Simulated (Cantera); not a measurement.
Charge: 1 mol CH3SiCl3, a varied amount of H2, held at 1.00 bar.

Equilibrium computed with Cantera from the NASA thermochemical tables; the gas is ideal and each condensed phase is pure. Candidate condensed phases: C, C6H6, C7H8, C8H18, Si, SiC; 109 gas species. The feed counts by its element totals alone. The tables' values for SiCl3 are old estimates. Kinetics and transport are ignored.

Problem. What condenses at these points (T in K, n(H2) in mol): (2548, 470); (2398, 1500); (2598, 960); (2348, 290); (2598, 760)?

Solution. 
```
T (K)  n(H2) in mol  condensed phases  Si condensed (%)
-----  ------------  ----------------  ----------------
2548            470          gas only               0.0
2398           1500          gas only               0.0
2598            960          gas only               0.0
2348            290               SiC              57.5
2598            760          gas only               0.0
```
